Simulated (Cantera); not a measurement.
A closed system holds: 1 mol SiH₂Cl₂, 0.88 mol NO, 42 mol N₂.

Equilibrium computed with Cantera from the NASA thermochemical tables; the gas is ideal and each condensed phase is pure. Candidate condensed phases: H₂O, NH₄Cl, Si, SiO₂, Si₂N₂O, Si₃N₄; 47 gas species. Mutual solubility and eutectic melting of coexisting phases are not modelled. The tables' values for SiCl₃ are old estimates. The tables hold silica as quartz up to 1696 K and as liquid above; real silica turns to tridymite and cristobalite and melts near 1996 K. The numbers say what is thermodynamically allowed, not how fast it happens.

Question: What condenses at these points (T in K, P in Pa): (1723, 3700); (1623, 100000); (1823, 1200); (1423, 33000); (1673, 3700); (1773, 3700)?

Answer: 
| T (K) | P in Pa | condensed phases | Si condensed (%) |
|---|---|---|---|
| 1723 | 3700 | SiO₂ | 1.1 |
| 1623 | 100000 | SiO₂ + Si₂N₂O | 93.5 |
| 1823 | 1200 | gas only | 0.0 |
| 1423 | 33000 | SiO₂ + Si₂N₂O | 96.2 |
| 1673 | 3700 | SiO₂ + Si₂N₂O | 32.2 |
| 1773 | 3700 | gas only | 0.0 |
